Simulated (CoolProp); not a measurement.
CF3OCH3 (HFE-143m) along the isobar 0.807 MPa: Z from the reference equation and from simpler models built on Tc = 104.8 °C, pc = 3.645 MPa, ω = 0.289; each cubic takes its own stable root.

Values from CoolProp's reference Helmholtz-energy equation of state, Akasaka 2012.

| T (°C) | phase | reference | Redlich-Kwong | Peng-Robinson |
|---|---|---|---|---|
| -26.05 | liquid | 0.03156 | 0.03896 | 0.03313 |
| -10.25 | liquid | 0.03074 | 0.03816 | 0.03225 |
| 5.45 | liquid | (withheld) | 0.03775 | 0.03171 |
| 21.15 | liquid | (withheld) | (withheld) | 0.03156 |
| 52.55 | gas | 0.8435 | 0.8728 | 0.8534 |
| 68.25 | gas | (withheld) | 0.8906 | 0.8755 |
| 83.95 | gas | 0.8924 | 0.9051 | 0.8933 |
| 99.75 | gas | 0.9091 | 0.9172 | 0.9081 |
| 115.45 | gas | 0.9225 | 0.9272 | 0.9204 |
| 131.15 | gas | 0.9334 | 0.9357 | 0.9307 |
| 146.85 | gas | 0.9424 | 0.9429 | 0.9394 |

Question: Complete the blanks.

Answer: 
- 5.45, reference: 0.03015
- 21.15, reference: 0.02982
- 21.15, Redlich-Kwong: 0.03780
- 68.25, reference: 0.8713
